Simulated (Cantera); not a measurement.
Reactions in the system Cs-H-O

Standard-state values (1 bar) from the NASA 1993 polynomials, evaluated with Cantera. Values are per mole of reaction as written; species without (g) are pure solids or liquids, kept so even where they would boil at 1 bar.

2 H2O(g) + 2 Cs = H2(g) + 2 CsOH

```tsv
T (K)	ΔH° (kJ)	ΔS° (J/K)	ΔG° (kJ)	log10 K	condensed phases
300	-349.7	-219.7	-283.8	49.42	Cs(s), CsOH(s)
600	-314.4	-152.4	-222.9	19.41	Cs(l), CsOH(l)
650	-311.4	-147.7	-215.4	17.31	Cs(l), CsOH(l)
700	-308.5	-143.3	-208.2	15.53	Cs(l), CsOH(l)
750	-305.5	-139.2	-201.1	14.01	Cs(l), CsOH(l)
800	-302.7	-135.5	-194.2	12.68	Cs(l), CsOH(l)
850	-299.8	-132.1	-187.5	11.53	Cs(l), CsOH(l)
900	-297.1	-128.9	-181.0	10.51	Cs(l), CsOH(l)
950	-294.4	-126.0	-174.6	9.60	Cs(l), CsOH(l)
```
